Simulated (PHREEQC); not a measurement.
0.22 mol of Pyrite (FeS2) reacts with 1 kg of water at 25 °C by the database's rate law, with log area 1.9 (m² per mol), exponents 0.67, 0.5 (O2) and -0.11 (H+). Oxygen is held at 0.21 atm. No CO2 enters from the air. The run lets Hematite precipitate or redissolve, and no other solid.

Computed with PHREEQC (ion-association model, phreeqc.dat).

| time (s) | pH | dissolved Fe (mol/kgw) | dissolved S (mol/kgw) | Hematite (mol) |
|---|---|---|---|---|
| 62500 | 3.00 | 1.62e-10 | 0.000544 | 0.000136 |
| 125000 | 2.74 | 8.80e-10 | 0.00102 | 0.000254 |
| 250000 | 2.50 | 6.03e-9 | 0.00190 | 0.000475 |
| 312500 | 2.42 | 1.15e-8 | 0.00233 | 0.000581 |
| 375000 | 2.35 | 1.94e-8 | 0.00274 | 0.000686 |
| 500000 | 2.25 | 4.47e-8 | 0.00356 | 0.000889 |
| 562500 | 2.21 | 6.29e-8 | 0.00396 | 0.000989 |
| 687500 | 2.14 | 1.12e-7 | 0.00474 | 0.00119 |
| 750000 | 2.11 | 1.44e-7 | 0.00513 | 0.00128 |
| 812500 | 2.09 | 1.82e-7 | 0.00552 | 0.00138 |
| 937500 | 2.04 | 2.73e-7 | 0.00628 | 0.00157 |
| 1000000 | 2.02 | 3.29e-7 | 0.00665 | 0.00166 |

Hematite from the start (pH 3.00).
